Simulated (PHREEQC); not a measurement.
PHREEQC input (ion-association model, phreeqc.dat):

```
SOLUTION 1
  temp 25
  units mmol/kgw
  pH 3.28
  pe 9.7
  Na 2.7
  K 0.425
  Ca 0.546
  Mg 2.69
  Cl 1.69 charge
  S(6) 4.61
  O(0) 0.202
  Zn 0.0198
  B 0.0124
  Fe(3) 0.0239
END
```

Output (species under 1e-12 mol/kgw left out):

```
Initial solution 1.

-----------------------------Solution composition------------------------------

	Elements           Molality       Moles

	B                 1.240e-05   1.240e-05
	Ca                5.460e-04   5.460e-04
	Cl                1.187e-03   1.187e-03  Charge balance
	Fe(3)             2.390e-05   2.390e-05
	K                 4.250e-04   4.250e-04
	Mg                2.690e-03   2.690e-03
	Na                2.700e-03   2.700e-03
	O(0)              2.020e-04   2.020e-04
	S(6)              4.610e-03   4.610e-03
	Zn                1.980e-05   1.980e-05

----------------------------Description of solution----------------------------

                                       pH  =   3.280
                                       pe  =   9.700
    Specific Conductance (µS/cm,  25°C)  = 1149
                        Density (g/cm³)  =   0.99766
                               Volume (L)  =   1.00300
                        Activity of water  =   1.000
                 Ionic strength (mol/kgw)  =   1.477e-02
                       Mass of water (kg)  =   1.000e+00
                 Total alkalinity (eq/kg)  =  -7.468e-04
                       Temperature (°C)  =  25.00
                  Electrical balance (eq)  =  -1.465e-15
 Percent error, 100*(Cat-|An|)/(Cat+|An|)  =  -0.00
                               Iterations  =   9
                                  Total H  = 1.110132e+02
                                  Total O  = 5.552491e+01

---------------------------------Redox couples---------------------------------

	Redox couple             pe  Eh (volts)

	O(-2)/O(0)          17.2415      1.0199

----------------------------Distribution of species----------------------------

                                               Log       Log       Log    mole V
   Species          Molality    Activity  Molality  Activity     Gamma  cm³/mol

   H+              5.829e-04   5.248e-04    -3.234    -3.280    -0.046      0.00
   OH-             2.185e-11   1.928e-11   -10.660   -10.715    -0.054     -4.01
   H2O             5.551e+01   9.998e-01     1.744    -0.000     0.000     18.07
B             1.240e-05
   H3BO3           1.240e-05   1.244e-05    -4.907    -4.905     0.001     39.23
   H2BO3-          1.541e-11   1.364e-11   -10.812   -10.865    -0.053     (0)
Ca            5.460e-04
   Ca+2            4.363e-04   2.726e-04    -3.360    -3.564    -0.204    -17.87
   CaSO4           1.092e-04   1.096e-04    -3.962    -3.960     0.001      7.50
   CaHSO4+         4.272e-07   3.782e-07    -6.369    -6.422    -0.053     (0)
Cl            1.187e-03
   Cl-             1.187e-03   1.049e-03    -2.925    -2.979    -0.054     18.16
   ZnCl+           2.931e-08   2.591e-08    -7.533    -7.586    -0.053    -13.88
   FeCl+2          2.012e-08   1.250e-08    -7.696    -7.903    -0.207     (0)
   FeCl2+          6.597e-11   5.857e-11   -10.181   -10.232    -0.052     (0)
   ZnCl2           2.836e-11   2.846e-11   -10.547   -10.546     0.001    102.03
Fe(3)         2.390e-05
   FeSO4+          1.102e-05   9.788e-06    -4.958    -5.009    -0.052     (0)
   FeOH+2          7.816e-06   4.856e-06    -5.107    -5.314    -0.207     (0)
   Fe(OH)2+        3.445e-06   3.063e-06    -5.463    -5.514    -0.051     (0)
   Fe+3            1.016e-06   3.948e-07    -5.993    -6.404    -0.410     (0)
   Fe(SO4)2-       5.470e-07   4.842e-07    -6.262    -6.315    -0.053     (0)
   FeHSO4+2        2.241e-08   1.376e-08    -7.650    -7.862    -0.212     (0)
   FeCl+2          2.012e-08   1.250e-08    -7.696    -7.903    -0.207     (0)
   Fe2(OH)2+4      4.473e-09   6.347e-10    -8.349    -9.197    -0.848     (0)
   Fe(OH)3         7.493e-10   7.518e-10    -9.125    -9.124     0.001     (0)
   FeCl2+          6.597e-11   5.857e-11   -10.181   -10.232    -0.052     (0)
   Fe3(OH)4+5      8.587e-12   4.063e-13   -11.066   -12.391    -1.325     (0)
K             4.250e-04
   K+              4.184e-04   3.693e-04    -3.378    -3.433    -0.054      9.09
   KSO4-           6.599e-06   5.868e-06    -5.181    -5.232    -0.051     34.19
Mg            2.690e-03
   Mg+2            2.018e-03   1.272e-03    -2.695    -2.895    -0.200    -21.55
   MgSO4           6.721e-04   6.744e-04    -3.173    -3.171     0.001      5.84
   MgOH+           9.856e-12   8.800e-12   -11.006   -11.056    -0.049     (0)
Na            2.700e-03
   Na+             2.670e-03   2.368e-03    -2.574    -2.626    -0.052     -1.35
   NaSO4-          3.018e-05   2.684e-05    -4.520    -4.571    -0.051     14.52
O(0)          2.020e-04
   O2              1.010e-04   1.013e-04    -3.996    -3.994     0.001     30.40
S(6)          4.610e-03
   SO4-2           3.644e-03   2.261e-03    -2.438    -2.646    -0.207     14.85
   MgSO4           6.721e-04   6.744e-04    -3.173    -3.171     0.001      5.84
   HSO4-           1.303e-04   1.154e-04    -3.885    -3.938    -0.053     40.36
   CaSO4           1.092e-04   1.096e-04    -3.962    -3.960     0.001      7.50
   NaSO4-          3.018e-05   2.684e-05    -4.520    -4.571    -0.051     14.52
   FeSO4+          1.102e-05   9.788e-06    -4.958    -5.009    -0.052     (0)
   KSO4-           6.599e-06   5.868e-06    -5.181    -5.232    -0.051     34.19
   ZnSO4           4.850e-06   4.866e-06    -5.314    -5.313     0.001     21.71
   Fe(SO4)2-       5.470e-07   4.842e-07    -6.262    -6.315    -0.053     (0)
   CaHSO4+         4.272e-07   3.782e-07    -6.369    -6.422    -0.053     (0)
   Zn(SO4)2-2      1.457e-07   8.943e-08    -6.836    -7.049    -0.212    -12.69
   FeHSO4+2        2.241e-08   1.376e-08    -7.650    -7.862    -0.212     (0)
Zn            1.980e-05
   Zn+2            1.478e-05   9.181e-06    -4.830    -5.037    -0.207    -25.09
   ZnSO4           4.850e-06   4.866e-06    -5.314    -5.313     0.001     21.71
   Zn(SO4)2-2      1.457e-07   8.943e-08    -6.836    -7.049    -0.212    -12.69
   ZnCl+           2.931e-08   2.591e-08    -7.533    -7.586    -0.053    -13.88
   ZnCl2           2.836e-11   2.846e-11   -10.547   -10.546     0.001    102.03
   ZnOH+           2.167e-11   1.918e-11   -10.664   -10.717    -0.053     (0)

------------------------------Saturation indices-------------------------------

  Phase               SI** log IAP   log K(298 K,   1 atm)

  Fe(OH)3(a)       -1.45      3.44    4.89  Fe(OH)3
  Goethite          4.44      3.44   -1.00  FeOOH
  Gypsum           -1.63     -6.21   -4.58  CaSO4:2H2O
  H2(g)           -26.01    -29.11   -3.10  H2
  H2O(g)           -1.50     -0.00    1.50  H2O
  Halite           -7.17     -5.60    1.57  NaCl
  Hematite         10.88      6.87   -4.01  Fe2O3
  Jarosite-K        0.95     -8.26   -9.21  KFe3(SO4)2(OH)6
  O2(g)            -1.10     -3.99   -2.89  O2
  Sylvite          -7.31     -6.41    0.90  KCl
  Zn(OH)2(e)       -9.98      1.52   11.50  Zn(OH)2

**For a gas, SI = log10(fugacity). Fugacity = pressure * phi / 1 atm.
  For ideal gases, phi = 1.
```

No solid was allowed to form. Saturation is exceeded, for instance for Jarosite-K, Hematite (slow to form); the values hold only as long as no solid forms. Species that the database lacks are ignored. Rows of some solids may be left out of the saturation table.
